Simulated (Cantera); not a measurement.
Cantera run:

```python
import numpy as np
import cantera as ct

gas_names = """
    C CCL CCL2 CCL3 CCL4 CH CHCL CHCL3 CH2 CH2CL2 CH3 CH3CL CH4 C2 C2CL2 C2CL4 C2CL6 C2H C2HCL
    C2H2,acetylene C2H2,vinylidene C2H3,vinyl C2H4 C2H5 C2H6 C3 C3H3,propargyl C3H4,allene C3H4,propyne
    C3H4,cyclo- C3H5,allyl C3H6,propylene C3H6,cyclo- C3H7,n-propyl C3H7,i-propyl C3H8 C4 C4H2
    C4H4,1,3-cyclo- C4H6,butadiene C4H6,2-butyne C4H6,cyclo- C4H8,1-butene C4H8,cis2-buten
    C4H8,tr2-butene C4H8,isobutene C4H8,cyclo- C4H9,n-butyl C4H9,i-butyl C4H9,s-butyl C4H9,t-butyl
    C4H10,isobutane C4H10,n-butane C5 C5H6,1,3cyclo- C5H8,cyclo- C5H10,1-pentene C5H10,cyclo-
    C5H11,pentyl C5H11,t-pentyl C5H12,n-pentane C5H12,i-pentane CH3C(CH3)2CH3 C6H2 C6H5,phenyl C6H6
    C6H10,cyclo- C6H12,1-hexene C6H12,cyclo- C6H13,n-hexyl C7H7,benzyl C7H8 C7H14,1-heptene
    C7H15,n-heptyl C7H16,n-heptane C8H8,styrene C8H10,ethylbenz C8H16,1-octene C8H17,n-octyl
    C8H18,isooctane C8H18,n-octane C9H19,n-nonyl C10H8,naphthale C10H21,n-decyl C12H9,o-bipheny
    C12H10,bipheny CL CL2 H HCL H2 Si SiC SiC2 SiC4H12 SiCL SiCL2 SiCL3 SiCL4 SiH SiHCL3 SiH2 SiH2CL2
    SiH3 SiH3CL SiH4 Si2 Si2C Si3
""".split()
cond_names = """
    C(gr) C6H6(L) C7H8(L) C8H18(L),n-octa Si(cr) Si(L) SiC(b)
""".split()


def load(file, names, dense=False):
    # The tables refer to 1 bar. Condensed volumes are neglected.
    table = {s.name: s for s in ct.Species.list_from_file(file)}
    out = []
    for n in names:
        d = dict(table[n].input_data)
        d["thermo"] = dict(d["thermo"], **{"reference-pressure": 1e5})
        if dense:
            d["equation-of-state"] = {"model": "constant-volume", "density": "1e6 g/cm^3"}
        out.append(ct.Species.from_dict(d))
    return out


gas = ct.Solution(thermo="ideal-gas", species=load("nasa_gas.yaml", gas_names))
cond = {s.name: ct.Solution(thermo="fixed-stoichiometry", species=[s], name=s.name)
        for s in load("nasa_condensed.yaml", cond_names, dense=True)}
atoms = {
    '(CH3)2SiCl2': {'C': 2, 'H': 6, 'Si': 1, 'CL': 2},
    'H2': {'H': 2},
}
top_T = {'C(gr)': 4500, 'SiC(b)': 3050}  # K; cautious upper limits of use, not melting points


def equilibrate(T, P, feed):
    n = {}
    for name, mol in feed.items():
        for a, k in atoms[name].items():
            n[a] = n.get(a, 0.0) + k * mol
    gas.TPX = T, P, n
    mass = sum(n.values()) * gas.mean_molecular_weight
    gas.equilibrate("TP")
    valid = [c for c in cond.values() if c.min_temp <= T <= top_T.get(c.name, c.max_temp)]
    mix = ct.Mixture([(gas, mass / gas.mean_molecular_weight)] + [(c, 0.0) for c in valid])
    mix.T, mix.P = T, P
    mix.equilibrate("TP", solver="vcs", rtol=1e-11, max_steps=5000)
    return mix


results = []
feed = {'(CH3)2SiCl2': 1, 'H2': 1.5}  # mol
T = 2350  # K
P = 1333.22  # Pa
mix = equilibrate(T, P, feed)
results.append((T, P, feed, dict(zip(mix.species_names, mix.species_moles))))
print(gas.report(threshold=1e-06))
for i in range(1, mix.n_phases):
    print(f"{mix.phase(i).name:16s} {mix.phase_moles(i):12.5e} mol")
```

Result:

```
       temperature   2350 K
          pressure   1333.2 Pa
           density   0.0010372 kg/m^3
  mean mol. weight   15.201 kg/kmol
   phase of matter   gas

                          1 kg             1 kmol
                     ---------------   ---------------
          enthalpy        4.6717e+06        7.1014e+07  J
   internal energy        3.3863e+06        5.1475e+07  J
           entropy             17091        2.5979e+05  J/K
    Gibbs function       -3.5491e+07       -5.3949e+08  J
 heat capacity c_p            2285.3             34738  J/K
 heat capacity c_v            1738.3             26424  J/K

                      mass frac. Y      mole frac. X     chem. pot. / RT
                     ---------------   ---------------   ---------------
                 C        1.0987e-06        1.3905e-06           -3.1208
               CH3         2.307e-06        2.3324e-06            -40.41
               C2H        3.8373e-05        2.3304e-05           -18.671
             C2HCL        4.8056e-05        1.2078e-05           -43.537
    C2H2,acetylene         0.0055301         0.0032284           -31.101
   C2H2,vinylidene        2.5083e-06        1.4643e-06           -31.101
                C3        7.3419e-06        3.0972e-06           -9.3624
              C4H2        2.4079e-05        7.3116e-06           -37.343
                CL          0.058372          0.025029           -24.866
               CL2        7.2949e-06         1.564e-06           -49.731
                 H         0.0054791          0.082626            -12.43
               HCL            0.5933           0.24737           -37.296
                H2          0.077605           0.58514            -24.86
                Si          0.032778          0.017741           -8.5817
               SiC        9.5092e-06         3.605e-06           -11.703
              SiC2         0.0099376          0.002899           -14.823
              SiCL          0.019534         0.0046734           -33.447
             SiCL2           0.18766          0.028818           -58.313
             SiCL3        0.00077304        8.7408e-05           -83.179
               SiH         0.0010093        0.00052737           -21.012
              SiH2        0.00010964        5.5368e-05           -33.442
               Si2        0.00022711        6.1461e-05           -17.163
              Si2C         0.0075248         0.0016776           -20.284
               Si3        1.0275e-05        1.8538e-06           -25.745
     [  +85 minor]        8.6418e-06        2.9031e-06

C(gr)             1.26410e+00 mol
Si(L)             0.00000e+00 mol
SiC(b)            6.51992e-01 mol
```

Method: chemical equilibrium by Gibbs-energy minimisation in Cantera with the NASA 1993 tables (ideal gas, pure condensed phases). The feed counts by its element totals alone. The tables' values for SiCl, SiCl3 are old estimates; treat these amounts as uncertain. Gases not in the tables: Si2H6 and higher silanes.
